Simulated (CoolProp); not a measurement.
A single-stage vapour-compression cycle with the fluid: evaporating at 229.15 K (dew point), condensing at 272.15 K (bubble point), superheat 8 K, subcooling 5 K, compressor efficiency 0.85, no pressure losses. The same conditions are run with several fluids, on thermodynamics alone (safety and materials aside).

Model: reference Helmholtz-energy equation of state of each fluid (hydrogen chloride: Thol 2018; R143a: Lemmon and Jacobsen 2000; ethane: Bücker 2006; R1234ze(E): Thol 2016; fluoroethane (R161): Wu 2012; R227EA: Lemmon 2016), in CoolProp.

```json
[
 {"fluid": "hydrogen chloride", "cooling COP": "3.54", "pressure ratio": "3.81", "discharge temperature (K)": "360.7", "refrigerating effect (kJ/kg)": "332", "volumetric capacity (kJ/m³)": "4460"},
 {"fluid": "R143a", "cooling COP": "3.86", "pressure ratio": "5.10", "discharge temperature (K)": "298.5", "refrigerating effect (kJ/kg)": "178", "volumetric capacity (kJ/m³)": "939"},
 {"fluid": "ethane", "cooling COP": "3.51", "pressure ratio": "3.42", "discharge temperature (K)": "308.3", "refrigerating effect (kJ/kg)": "320", "volumetric capacity (kJ/m³)": "3740"},
 {"fluid": "R1234ze(E)", "cooling COP": "3.95", "pressure ratio": "7.06", "discharge temperature (K)": "292.4", "refrigerating effect (kJ/kg)": "167", "volumetric capacity (kJ/m³)": "290"},
 {"fluid": "fluoroethane (R161)", "cooling COP": "3.93", "pressure ratio": "5.66", "discharge temperature (K)": "321.0", "refrigerating effect (kJ/kg)": "364", "volumetric capacity (kJ/m³)": "678"},
 {"fluid": "R227EA", "cooling COP": "3.85", "pressure ratio": "7.31", "discharge temperature (K)": "279.3", "refrigerating effect (kJ/kg)": "108", "volumetric capacity (kJ/m³)": "244"}
]
```
